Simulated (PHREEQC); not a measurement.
# Copper plating or etch bath: speciation

Solution (25 °C): 27 mmol/kgw Cu(NO3)2, 0.47 mmol/kgw H2SO4 and 1.9 mmol/kgw FeCl3. Closed to the air; pH follows from the charge balance.

Equilibrium calculation in PHREEQC: ion-association model, phreeqc.dat.

Task: Give the saturation index SI = log(IAP/K) of Hematite (Fe2O3), Goethite (FeOOH), Fe(OH)3(a) (Fe(OH)3), before anything precipitates. Which could form?

Result: Hematite +12.34; Goethite +5.17; Fe(OH)3(a) -0.73. Supersaturated: Hematite, Goethite. (pH 2.73.)
